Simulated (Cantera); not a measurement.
Adiabatic ignition

An adiabatic, constant-volume homogeneous reactor starts with C2H4 : O2 : N2 = 2.4 : 5.17 : 19.4 (molar parts), equivalence ratio 1.4, at 1225 K and 0.987 atm.

Detailed kinetics in Cantera: GRI-Mech 3.0 (53 species, 325 reactions). GRI-Mech 3.0 was tuned for natural gas; its chemistry of ethylene as a main component is partial and can be far from experiment.

```json
[
 {"t (s)": "1.00e-6", "T (K)": "1225", "P (bar)": "1.00", "x C2H4": "0.0890", "x O2": "0.192", "x H2O": "<1e-12", "x CH3": "<1e-12", "x CH2": "<1e-12", "x HO2": "<1e-12", "x C2H6": "<1e-12"},
 {"t (s)": "4.19e-6", "T (K)": "1225", "P (bar)": "1.00", "x C2H4": "0.0890", "x O2": "0.192", "x H2O": "1.72e-12", "x CH3": "3.51e-12", "x CH2": "<1e-12", "x HO2": "6.93e-12", "x C2H6": "<1e-12"},
 {"t (s)": "1.76e-5", "T (K)": "1225", "P (bar)": "1.00", "x C2H4": "0.0890", "x O2": "0.192", "x H2O": "3.89e-11", "x CH3": "5.64e-11", "x CH2": "<1e-12", "x HO2": "1.21e-10", "x C2H6": "<1e-12"},
 {"t (s)": "7.36e-5", "T (K)": "1225", "P (bar)": "1.000", "x C2H4": "0.0890", "x O2": "0.192", "x H2O": "1.93e-9", "x CH3": "2.40e-9", "x CH2": "<1e-12", "x HO2": "5.73e-9", "x C2H6": "<1e-12"},
 {"t (s)": "0.000308", "T (K)": "2925", "P (bar)": "2.67", "x C2H4": "<1e-12", "x O2": "0.00775", "x H2O": "0.0990", "x CH3": "<1e-12", "x CH2": "1.10e-12", "x HO2": "4.09e-6", "x C2H6": "<1e-12"},
 {"t (s)": "0.00129", "T (K)": "2999", "P (bar)": "2.72", "x C2H4": "<1e-12", "x O2": "0.00527", "x H2O": "0.103", "x CH3": "2.09e-12", "x CH2": "2.22e-12", "x HO2": "3.48e-6", "x C2H6": "<1e-12"},
 {"t (s)": "0.00542", "T (K)": "2999", "P (bar)": "2.72", "x C2H4": "<1e-12", "x O2": "0.00526", "x H2O": "0.103", "x CH3": "2.09e-12", "x CH2": "2.22e-12", "x HO2": "3.48e-6", "x C2H6": "<1e-12"},
 {"t (s)": "0.0227", "T (K)": "2999", "P (bar)": "2.72", "x C2H4": "<1e-12", "x O2": "0.00526", "x H2O": "0.103", "x CH3": "2.09e-12", "x CH2": "2.22e-12", "x HO2": "3.48e-6", "x C2H6": "<1e-12"},
 {"t (s)": "0.0951", "T (K)": "2999", "P (bar)": "2.72", "x C2H4": "<1e-12", "x O2": "0.00526", "x H2O": "0.103", "x CH3": "2.09e-12", "x CH2": "2.22e-12", "x HO2": "3.48e-6", "x C2H6": "<1e-12"},
 {"t (s)": "0.399", "T (K)": "2999", "P (bar)": "2.72", "x C2H4": "<1e-12", "x O2": "0.00526", "x H2O": "0.103", "x CH3": "2.09e-12", "x CH2": "2.22e-12", "x HO2": "3.48e-6", "x C2H6": "<1e-12"},
 {"t (s)": "1.67", "T (K)": "2999", "P (bar)": "2.72", "x C2H4": "<1e-12", "x O2": "0.00526", "x H2O": "0.103", "x CH3": "2.09e-12", "x CH2": "2.22e-12", "x HO2": "3.48e-6", "x C2H6": "<1e-12"},
 {"t (s)": "7.00", "T (K)": "2999", "P (bar)": "2.72", "x C2H4": "<1e-12", "x O2": "0.00526", "x H2O": "0.103", "x CH3": "2.09e-12", "x CH2": "2.22e-12", "x HO2": "3.48e-6", "x C2H6": "<1e-12"}
]
```
x: mole fraction; the columns are a selection and need not sum to one.

```
Item                                                                Result
---------------------------------  ---------------------------------------
time of steepest temperature rise                                 0.289 ms
temperature at 7.00 s                                               2999 K
equilibrium temperature                                             2999 K
x(C2H4) at 7.00 s                    <1e-12 (gas-phase equilibrium <1e-12)
x(O2) at 7.00 s                    0.00526 (gas-phase equilibrium 0.00526)
x(H2O) at 7.00 s                       0.103 (gas-phase equilibrium 0.103)
```
